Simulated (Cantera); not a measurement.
A Cantera script and what it prints.

```python
import numpy as np
import cantera as ct

gas_names = """

""".split()
cond_names = """
    TiO2(ru) TiO2(L) TiCL2(s) TiCL3(s) Ti3O5(a) Ti3O5(b) Ti3O5(L)
""".split()


# ... load() reads the species with a 1 bar reference pressure and builds the phases ...
species = {s.name: s for s in load("nasa_gas.yaml", gas_names) + load("nasa_condensed.yaml", cond_names)}
# Each term lists the table entries of one substance; the one whose range holds T is used.
reactions = {
    '5 TiO2 + 3 TiCl2 = 2 TiCl3 + 2 Ti3O5':
        [(-5, ['TiO2(ru)', 'TiO2(L)']), (-3, ['TiCL2(s)']), (2, ['TiCL3(s)']), (2, ['Ti3O5(a)', 'Ti3O5(b)', 'Ti3O5(L)'])],
}


def pick(names, T):
    return next(species[n] for n in names if species[n].thermo.min_temp <= T <= species[n].thermo.max_temp)


results = []
for label, terms in reactions.items():
    print(label)
    print("     T/K   dH/kJ  dS/(J/K)   dG/kJ   log10 K")
    for T in [300, 500, 550, 600, 650, 700, 750]:
        used = [(nu, pick(names, T)) for nu, names in terms]
        dH = sum(nu * s.thermo.h(T) for nu, s in used) / 1e6
        dS = sum(nu * s.thermo.s(T) for nu, s in used) / 1e3
        dG = dH - T * dS / 1e3
        logK = -dG * 1e6 / (ct.gas_constant * T * np.log(10))
        results.append((label, T, dH, dS, dG, logK, [s.name for _, s in used]))
        print(f"{T:8g} {dH:8.1f} {dS:8.1f} {dG:8.1f} {logK:8.2f}")
```

Result:

```
5 TiO2 + 3 TiCl2 = 2 TiCl3 + 2 Ti3O5
     T/K   dH/kJ  dS/(J/K)   dG/kJ   log10 K
     300    -91.6     24.8    -99.1    17.25
     500    -60.7     95.2   -108.3    11.32
     550    -60.6     95.4   -113.1    10.74
     600    -60.7     95.2   -117.9    10.26
     650    -60.9     95.0   -122.6     9.85
     700    -61.1     94.6   -127.4     9.50
     750    -61.4     94.3   -132.1     9.20
```

Standard-state values (1 bar) from the NASA 1993 polynomials, evaluated with Cantera. Condensed species are held in their standard states even where they would react or evaporate.
